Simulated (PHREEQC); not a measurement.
PHREEQC input (ion-association model, wateq4f.dat):

```
SOLUTION 1
  temp 25
  units mol/kgw
  pH 7 charge
  S(6) 0.06
  Cu(2) 0.06
  As(5) 0.00012
  F 0.0014
  Na 0.0014
END
```

Output (species under 1e-10 mol/kgw left out):

```
Initial solution 1.

-----------------------------Solution composition------------------------------

	Elements           Molality       Moles

	As(5)             1.200e-04   1.200e-04
	Cu(2)             6.000e-02   6.000e-02
	F                 1.400e-03   1.400e-03
	Na                1.400e-03   1.400e-03
	S(6)              6.000e-02   6.000e-02

----------------------------Description of solution----------------------------

                                       pH  =   4.413      Charge balance
                                       pe  =   4.000
                        Activity of water  =   0.998
                 Ionic strength (mol/kgw)  =   1.334e-01
                       Mass of water (kg)  =   1.000e+00
                 Total alkalinity (eq/kg)  =  -1.200e-04
                       Temperature (°C)  =  25.00
                  Electrical balance (eq)  =  -1.041e-15
 Percent error, 100*(Cat-|An|)/(Cat+|An|)  =  -0.00
                               Iterations  =  11
                                  Total H  = 1.110129e+02
                                  Total O  = 5.574673e+01

----------------------------Distribution of species----------------------------

                                               Log       Log       Log    mole V
   Species          Molality    Activity  Molality  Activity     Gamma  cm³/mol

   H+              4.747e-05   3.862e-05    -4.324    -4.413    -0.090      0.00
   OH-             3.501e-10   2.588e-10    -9.456    -9.587    -0.131     (0)
   H2O             5.551e+01   9.984e-01     1.744    -0.001     0.000     18.07
As(5)         1.200e-04
   H2AsO4-         1.188e-04   9.098e-05    -3.925    -4.041    -0.116     (0)
   H3AsO4          6.799e-07   7.011e-07    -6.168    -6.154     0.013     (0)
   HAsO4-2         4.745e-07   1.630e-07    -6.324    -6.788    -0.464     (0)
Cu(2)         6.000e-02
   Cu+2            3.290e-02   1.213e-02    -1.483    -1.916    -0.433     (0)
   CuSO4           2.683e-02   2.767e-02    -1.571    -1.558     0.013     (0)
   CuF+            2.378e-04   1.820e-04    -3.624    -3.740    -0.116     (0)
   Cu2(OH)2+2      1.254e-05   4.305e-06    -4.902    -5.366    -0.464     (0)
   CuOH+           4.191e-06   3.137e-06    -5.378    -5.504    -0.126     (0)
   Cu(OH)2         1.643e-07   1.694e-07    -6.784    -6.771     0.013     (0)
F             1.400e-03
   F-              1.115e-03   8.243e-04    -2.953    -3.084    -0.131     (0)
   CuF+            2.378e-04   1.820e-04    -3.624    -3.740    -0.116     (0)
   HF              4.630e-05   4.775e-05    -4.334    -4.321     0.013     (0)
   NaF             4.671e-07   4.816e-07    -6.331    -6.317     0.013     (0)
   HF2-            2.043e-07   1.510e-07    -6.690    -6.821    -0.131     (0)
   H2F2            5.761e-09   5.941e-09    -8.240    -8.226     0.013     (0)
Na            1.400e-03
   Na+             1.326e-03   1.015e-03    -2.878    -2.993    -0.116     (0)
   NaSO4-          7.373e-05   5.683e-05    -4.132    -4.245    -0.113     (0)
   NaF             4.671e-07   4.816e-07    -6.331    -6.317     0.013     (0)
S(6)          6.000e-02
   SO4-2           3.304e-02   1.117e-02    -1.481    -1.952    -0.471     (0)
   CuSO4           2.683e-02   2.767e-02    -1.571    -1.558     0.013     (0)
   NaSO4-          7.373e-05   5.683e-05    -4.132    -4.245    -0.113     (0)
   HSO4-           5.540e-05   4.193e-05    -4.256    -4.377    -0.121     (0)

------------------------------Saturation indices-------------------------------

  Phase               SI** log IAP   log K(298 K,   1 atm)

  Antlerite         1.66      9.95    8.29  Cu3(OH)4SO4
  As2O5(cr)       -20.53    -12.31    8.23  As2O5
  Brochantite       1.52     16.86   15.34  Cu4(OH)6SO4
  Chalcanthite     -1.23     -3.87   -2.64  CuSO4:5H2O
  Cu(OH)2          -1.73      6.91    8.64  Cu(OH)2
  Cu3(AsO4)2:6w     1.32    -33.80  -35.12  Cu3(AsO4)2:6H2O
  CuF2             -7.46     -8.08   -0.62  CuF2
  CuF2:2H2O        -3.54     -8.09   -4.55  CuF2:2H2O
  CuOCuSO4         -8.49      3.04   11.53  CuO:CuSO4
  CuSO4            -6.88     -3.87    3.01  CuSO4
  H2(g)           -16.83    -19.98   -3.15  H2
  H2O(g)           -1.51     -0.00    1.51  H2O
  Langite           0.07     16.86   16.79  Cu4(OH)6SO4:H2O
  Mirabilite       -6.83     -7.95   -1.11  Na2SO4:10H2O
  O2(g)           -49.54    -52.43   -2.89  O2
  Tenorite         -0.71      6.91    7.62  CuO
  Thenardite       -7.76     -7.94   -0.18  Na2SO4

**For a gas, SI = log10(fugacity). Fugacity = pressure * phi / 1 atm.
  For ideal gases, phi = 1.
```

No solid was allowed to form. Examples of supersaturated solids here: Antlerite, Brochantite. Others may be too. Complexes and solids missing from the database can't appear. The database has no arsenate complexes of Cu. Rows of some solids may be left out of the saturation table. The pe isn't typed and stays at its default of 4, so the indices of metals, sulfur and redox gases mean little.
